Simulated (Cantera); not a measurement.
A Cantera script and what it prints.

```python
import numpy as np
import cantera as ct

gas_names = """
    TiCL4 CL TiCL3 O3 TiO
""".split()
cond_names = """
    TiCL3(s) Ti(a) Ti(b) Ti(L) TiO(a) TiO(b) TiO(L) Ti2O3(a) Ti2O3(b) Ti2O3(L)
""".split()


def load(file, names, dense=False):
    # The tables refer to 1 bar. Condensed volumes are neglected.
    table = {s.name: s for s in ct.Species.list_from_file(file)}
    out = []
    for n in names:
        d = dict(table[n].input_data)
        d["thermo"] = dict(d["thermo"], **{"reference-pressure": 1e5})
        if dense:
            d["equation-of-state"] = {"model": "constant-volume", "density": "1e6 g/cm^3"}
        out.append(ct.Species.from_dict(d))
    return out


species = {s.name: s for s in load("nasa_gas.yaml", gas_names) + load("nasa_condensed.yaml", cond_names)}
# Each term lists the table entries of one substance; the one whose range holds T is used.
reactions = {
    '4 TiCl3 = Ti + 3 TiCl4(g)':
        [(-4, ['TiCL3(s)']), (1, ['Ti(a)', 'Ti(b)', 'Ti(L)']), (3, ['TiCL4'])],
    '3 Cl(g) + 3 TiO = Ti2O3 + TiCl3(g)':
        [(-3, ['CL']), (-3, ['TiO(a)', 'TiO(b)', 'TiO(L)']), (1, ['Ti2O3(a)', 'Ti2O3(b)', 'Ti2O3(L)']), (1, ['TiCL3'])],
    '3 Ti + O3(g) = 3 TiO(g)':
        [(-3, ['Ti(a)', 'Ti(b)', 'Ti(L)']), (-1, ['O3']), (3, ['TiO'])],
}


def pick(names, T):
    return next(species[n] for n in names if species[n].thermo.min_temp <= T <= species[n].thermo.max_temp)


results = []
for label, terms in reactions.items():
    print(label)
    print("     T/K   dH/kJ  dS/(J/K)   dG/kJ   log10 K")
    for T in [398, 423, 448, 473, 498, 523, 548, 573, 598, 623, 648]:
        used = [(nu, pick(names, T)) for nu, names in terms]
        dH = sum(nu * s.thermo.h(T) for nu, s in used) / 1e6
        dS = sum(nu * s.thermo.s(T) for nu, s in used) / 1e3
        dG = dH - T * dS / 1e3
        logK = -dG * 1e6 / (ct.gas_constant * T * np.log(10))
        results.append((label, T, dH, dS, dG, logK, [s.name for _, s in used]))
        print(f"{T:8g} {dH:8.1f} {dS:8.1f} {dG:8.1f} {logK:8.2f}")
```

Output:

```
4 TiCl3 = Ti + 3 TiCl4(g)
     T/K   dH/kJ  dS/(J/K)   dG/kJ   log10 K
     398    590.3    515.6    385.1   -50.54
     423    588.6    511.5    372.3   -45.97
     448    587.0    507.7    359.5   -41.92
     473    585.3    504.1    346.9   -38.31
     498    583.7    500.7    334.3   -35.07
     523    582.0    497.5    321.8   -32.14
     548    580.4    494.4    309.4   -29.50
     573    578.7    491.5    297.1   -27.09
     598    577.1    488.6    284.9   -24.88
     623    575.4    485.9    272.7   -22.86
     648    573.7    483.3    260.6   -21.00
3 Cl(g) + 3 TiO = Ti2O3 + TiCl3(g)
     T/K   dH/kJ  dS/(J/K)   dG/kJ   log10 K
     398   -797.3   -209.3   -714.0    93.71
     423   -797.4   -209.5   -708.8    87.52
     448   -797.3   -209.4   -703.5    82.03
     473   -796.0   -206.5   -698.3    77.12
     498   -796.0   -206.6   -693.2    72.70
     523   -796.1   -206.7   -688.0    68.71
     548   -796.1   -206.7   -682.8    65.08
     573   -796.1   -206.8   -677.7    61.77
     598   -796.2   -206.8   -672.5    58.74
     623   -796.2   -206.9   -667.3    55.95
     648   -796.2   -206.9   -662.1    53.37
3 Ti + O3(g) = 3 TiO(g)
     T/K   dH/kJ  dS/(J/K)   dG/kJ   log10 K
     398     19.4    363.7   -125.3    16.44
     423     18.9    362.3   -134.4    16.59
     448     18.3    361.0   -143.4    16.72
     473     17.7    359.8   -152.4    16.83
     498     17.2    358.5   -161.4    16.93
     523     16.5    357.3   -170.4    17.01
     548     15.9    356.2   -179.3    17.09
     573     15.3    355.0   -188.2    17.15
     598     14.6    353.9   -197.0    17.21
     623     13.9    352.8   -205.9    17.26
     648     13.2    351.7   -214.7    17.30
```

Source: NASA polynomial tables (part measured, part estimated), evaluated in Cantera. TiO: taken at fixed stoichiometry. Condensed species are held in their standard states even where they would react or evaporate.
